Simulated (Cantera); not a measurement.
Feed: 1 mol NH3, 0.14 mol SO2, held at 998 K and 0.0100 bar.

Cantera equilibrium calculation (NASA polynomials, part measured and part estimated; ideal gas, pure solids and liquids). Candidate condensed phases: H2O, H2SO4, S; 35 gas species. Rates play no part.

Base state: H2 0.540, N2 0.250, H2O 0.140, H2S 0.0698, S2 8.67e-5 (mole fractions); condensed: gas only.

Q: What changes in the equilibrium state with this change: NH3 replaced by SF6?

A: 
| species | before | after |
|---|---|---|
| SF6 | 0 | 0.764 |
| SO2F2 | 0 | 0.113 |
| SF4 | 0 | 0.104 |
| H2 | 0.540 | 0 |
| N2 | 0.250 | 0 |
| H2O | 0.140 | 0 |
| H2S | 0.0698 | 0 |
| SOF2 | 0 | 0.0189 |
| SF3 | 0 | 8.80e-5 |
| S2 | 8.67e-5 | <1e-9 |
| SF5 | 0 | 4.18e-5 |
The tables' values for SOF2, SF3, SF5 are old estimates; treat these amounts as uncertain.

Q: What changes in the equilibrium state with this change: SO2 from 0.14 to 0.49 mol?

A: 
```
species   before     after
-------  -------  --------
H2O        0.140     0.474
N2         0.250     0.243
H2S       0.0698     0.178
H2         0.540    0.0751
S2       8.67e-5    0.0293
SO2      5.47e-8  0.000597
S2O      3.87e-9   3.19e-5
SH       5.51e-6   3.78e-5
```
Gases not in the tables: S3 to S7.
